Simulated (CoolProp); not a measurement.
A single-stage vapour-compression cycle with the fluid: evaporating at 219.15 K (dew point), condensing at 270.15 K (bubble point), superheat 5 K, subcooling 8 K, compressor efficiency 0.75, no pressure losses. The same conditions are run with several fluids, on thermodynamics alone (safety and materials aside).

Model: reference Helmholtz-energy equation of state of each fluid (R1234ze(E): Thol 2016; ethylene: Smukala 2000; vinyl chloride: Thol 2022; isobutane: Bücker 2006; C2F6 (R116): Lemmon 2006; R124: de Vries 1995), in CoolProp.

```json
[
 {"fluid": "R1234ze(E)", "cooling COP": "2.78", "pressure ratio": "11.8", "discharge temperature (K)": "300.1", "refrigerating effect (kJ/kg)": "164", "volumetric capacity (kJ/m³)": "166"},
 {"fluid": "ethylene", "cooling COP": "2.21", "pressure ratio": "4.12", "discharge temperature (K)": "327.5", "refrigerating effect (kJ/kg)": "272", "volumetric capacity (kJ/m³)": "4440"},
 {"fluid": "vinyl chloride", "cooling COP": "2.76", "pressure ratio": "11.4", "discharge temperature (K)": "365.8", "refrigerating effect (kJ/kg)": "327", "volumetric capacity (kJ/m³)": "150"},
 {"fluid": "isobutane", "cooling COP": "2.82", "pressure ratio": "10.6", "discharge temperature (K)": "301.2", "refrigerating effect (kJ/kg)": "315", "volumetric capacity (kJ/m³)": "132"},
 {"fluid": "C2F6 (R116)", "cooling COP": "2.25", "pressure ratio": "5.40", "discharge temperature (K)": "281.0", "refrigerating effect (kJ/kg)": "61.6", "volumetric capacity (kJ/m³)": "1580"},
 {"fluid": "R124", "cooling COP": "2.80", "pressure ratio": "12.6", "discharge temperature (K)": "302.6", "refrigerating effect (kJ/kg)": "143", "volumetric capacity (kJ/m³)": "122"}
]
```
